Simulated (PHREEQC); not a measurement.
PHREEQC input (ion-association model, wateq4f.dat):

```
SOLUTION_SPECIES
  PO4-3 + 3H+ = H3PO4  # constants of phreeqc.dat
    -log_k 21.721
    -delta_h -10.1 kJ
SOLUTION 1
  temp 20
  units mmol/kgw
  pH 7 charge
  N(5) 16
  Pb 8
  Cl 0.49
  Ni 0.18
  P 15
  Na 15.13
END
```

Output:

```
Initial solution 1.

-----------------------------Solution composition------------------------------

	Elements           Molality       Moles

	Cl                4.900e-04   4.900e-04
	N(5)              1.600e-02   1.600e-02
	Na                1.513e-02   1.513e-02
	Ni                1.800e-04   1.800e-04
	P                 1.500e-02   1.500e-02
	Pb                8.000e-03   8.000e-03

----------------------------Description of solution----------------------------

                                       pH  =   4.622      Charge balance
                                       pe  =   4.000
                        Activity of water  =   0.999
                 Ionic strength (mol/kgw)  =   3.808e-02
                       Mass of water (kg)  =   1.000e+00
                 Total alkalinity (eq/kg)  =  -1.334e-11
                       Temperature (°C)  =  20.00
                  Electrical balance (eq)  =   2.160e-11
 Percent error, 100*(Cat-|An|)/(Cat+|An|)  =   0.00
                               Iterations  =   9
                                  Total H  = 1.110424e+02
                                  Total O  = 5.561422e+01

----------------------------Distribution of species----------------------------

                                               Log       Log       Log    mole V
   Species          Molality    Activity  Molality  Activity     Gamma  cm³/mol

   H+              2.757e-05   2.387e-05    -4.560    -4.622    -0.063      0.00
   OH-             3.422e-10   2.842e-10    -9.466    -9.546    -0.081     (0)
   H2O             5.551e+01   9.991e-01     1.744    -0.000     0.000     18.05
Cl            4.900e-04
   Cl-             4.362e-04   3.628e-04    -3.360    -3.440    -0.080     (0)
   PbCl+           5.361e-05   4.492e-05    -4.271    -4.348    -0.077     (0)
   NiCl+           9.645e-08   8.081e-08    -7.016    -7.093    -0.077     (0)
   PbCl2           2.815e-08   2.840e-08    -7.550    -7.547     0.004     (0)
   NiCl2           1.055e-10   1.064e-10    -9.977    -9.973     0.004     (0)
   PbCl3-          9.466e-12   7.932e-12   -11.024   -11.101    -0.077     (0)
   PbCl4-2         2.687e-15   1.324e-15   -14.571   -14.878    -0.307     (0)
H(0)          8.411e-21
   H2              4.206e-21   4.243e-21   -20.376   -20.372     0.004     (0)
N(5)          1.600e-02
   NO3-            1.522e-02   1.258e-02    -1.818    -1.900    -0.083     (0)
   PbNO3+          7.832e-04   6.563e-04    -3.106    -3.183    -0.077     (0)
Na            1.513e-02
   Na+             1.513e-02   1.271e-02    -1.820    -1.896    -0.076     (0)
   NaHPO4-         9.330e-07   7.880e-07    -6.030    -6.103    -0.073     (0)
Ni            1.800e-04
   Ni+2            1.799e-04   8.868e-05    -3.745    -4.052    -0.307     (0)
   NiCl+           9.645e-08   8.081e-08    -7.016    -7.093    -0.077     (0)
   NiOH+           4.277e-10   3.584e-10    -9.369    -9.446    -0.077     (0)
   NiCl2           1.055e-10   1.064e-10    -9.977    -9.973     0.004     (0)
   Ni(OH)2         1.540e-14   1.554e-14   -13.812   -13.809     0.004     (0)
   Ni(OH)3-        7.762e-21   6.504e-21   -20.110   -20.187    -0.077     (0)
O(0)          0.000e+00
   O2              0.000e+00   0.000e+00   -53.281   -53.277     0.004     (0)
P             1.500e-02
   H2PO4-          1.489e-02   1.258e-02    -1.827    -1.900    -0.073     (0)
   HPO4-2          6.333e-05   3.180e-05    -4.198    -4.498    -0.299     (0)
   H3PO4           4.124e-05   4.161e-05    -4.385    -4.381     0.004     (0)
   NaHPO4-         9.330e-07   7.880e-07    -6.030    -6.103    -0.073     (0)
   PO4-3           2.556e-12   5.426e-13   -11.592   -12.265    -0.673     (0)
Pb            8.000e-03
   Pb+2            7.157e-03   3.528e-03    -2.145    -2.452    -0.307     (0)
   PbNO3+          7.832e-04   6.563e-04    -3.106    -3.183    -0.077     (0)
   PbCl+           5.361e-05   4.492e-05    -4.271    -4.348    -0.077     (0)
   PbOH+           3.437e-06   2.880e-06    -5.464    -5.541    -0.077     (0)
   Pb2OH+3         1.117e-06   2.275e-07    -5.952    -6.643    -0.691     (0)
   PbCl2           2.815e-08   2.840e-08    -7.550    -7.547     0.004     (0)
   Pb(OH)2         4.648e-11   4.689e-11   -10.333   -10.329     0.004     (0)
   PbCl3-          9.466e-12   7.932e-12   -11.024   -11.101    -0.077     (0)
   Pb3(OH)4+2      1.681e-13   8.289e-14   -12.774   -13.082    -0.307     (0)
   PbCl4-2         2.687e-15   1.324e-15   -14.571   -14.878    -0.307     (0)
   Pb(OH)3-        2.690e-17   2.254e-17   -16.570   -16.647    -0.077     (0)
   Pb(OH)4-2       4.384e-24   2.161e-24   -23.358   -23.665    -0.307     (0)

------------------------------Saturation indices-------------------------------

  Phase               SI** log IAP   log K(293 K,   1 atm)

  Bunsenite        -7.56      5.19   12.75  NiO
  Clpyromorphite   31.93    -52.50  -84.43  Pb5(PO4)3Cl
  Cotunnite        -4.49     -9.33   -4.84  PbCl2
  H2(g)           -17.24    -20.37   -3.13  H2
  H2O(g)           -1.64     -0.00    1.64  H2O
  Halite           -6.91     -5.34    1.57  NaCl
  Hxypyromorphite  18.35    -44.44  -62.79  Pb5(PO4)3OH
  Litharge         -6.13      6.79   12.92  PbO
  Massicot         -6.33      6.79   13.12  PbO
  Minium          -37.36     37.62   74.97  Pb3O4
  Ni(OH)2          -5.23      5.19   10.42  Ni(OH)2
  Ni3(PO4)2        -5.39    -36.69  -31.30  Ni3(PO4)2
  O2(g)           -50.42    -53.28   -2.85  O2
  Pb(OH)2          -1.53      6.79    8.32  Pb(OH)2
  Pb2O(OH)2       -12.62     13.58   26.20  PbO:Pb(OH)2
  Pb2O3           -30.21     30.83   61.04  Pb2O3
  PbHPO4            4.60     -6.95  -11.55  PbHPO4
  PbMetal         -14.72    -10.45    4.26  Pb
  PbO:0.3H2O       -6.19      6.79   12.98  PbO:0.33H2O
  Plattnerite     -26.15     24.04   50.18  PbO2

**For a gas, SI = log10(fugacity). Fugacity = pressure * phi / 1 atm.
  For ideal gases, phi = 1.
```

No solid was allowed to form. Saturation is exceeded, for instance for Clpyromorphite, Hxypyromorphite; the values hold only as long as no solid forms. H3PO4, which wateq4f.dat lacks, is added to it with the constant of phreeqc.dat. The database has no phosphate complexes of Pb, Ni. Rows of some solids may be left out of the saturation table. The pe isn't typed and stays at its default of 4, so the indices of metals, sulfur and redox gases mean little.
